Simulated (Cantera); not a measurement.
Charge: 1 mol TEOS, a varied amount of O2, 70 mol N2, equilibrated at 133 Pa.

These are equilibrium values from Cantera (NASA tables, ideal gas, pure condensed phases), not measurements of a reactor. Candidate condensed phases: C, C6H6, C7H8, C8H18, H2O, Si, SiC, SiO2, Si2N2O, Si3N4; 151 gas species. The feed counts by its element totals alone. N2 is the only nitrogen source here; it is nearly inert below about 1500 K, so the nitride shown seldom forms there in practice. Mutual solubility and eutectic melting of coexisting phases are not modelled. The tables hold silica as quartz up to 1696 K and as liquid above; real silica turns to tridymite and cristobalite and melts near 1996 K. The numbers say what is thermodynamically allowed, not how fast it happens.

Stable condensed phases, one row left out:

```
T in K \ n(O2) in mol
         0.64 0.74 0.86    1  1.2  1.4  1.6  1.8  2.1  2.5  2.9  3.4  3.9
   1850     A    A    A    A    A    A    B    B    B    C    C    C    C
   1775     A    A    A    A    A    A    B    B    B    C    C    D    D
   1700     A    A    A    A    A    A    B    B    B    C    D    D    D
   1625     A    A    A    A    A    A    B    B    B    C    D    D    D
   1475     A    A    A    A    A    A    E    E    E    F    D    D    D
   1400     G    G    G    G    G    G    G    G    G    F    F    D    D
   1325     G    G    G    G    G    G    G    G    G    F    F    D    D
   1250     G    G    G    G    G    G    G    G    G    F    F    D    D
   1175     G    G    G    G    G    G    G    G    G    F    F    D    D
```

A: C + SiC; B: SiC; C: gas only; D: SiO2; E: SiC + Si2N2O; F: SiO2 + Si2N2O; G: C + Si2N2O.

Question: Give the row for 1550 K.

Answer: 0.64: C + SiC; 0.74: C + SiC; 0.86: C + SiC; 1: C + SiC; 1.2: C + SiC; 1.4: C + SiC; 1.6: SiC; 1.8: SiC; 2.1: SiC + Si2N2O; 2.5: gas only; 2.9: SiO2; 3.4: SiO2; 3.9: SiO2.
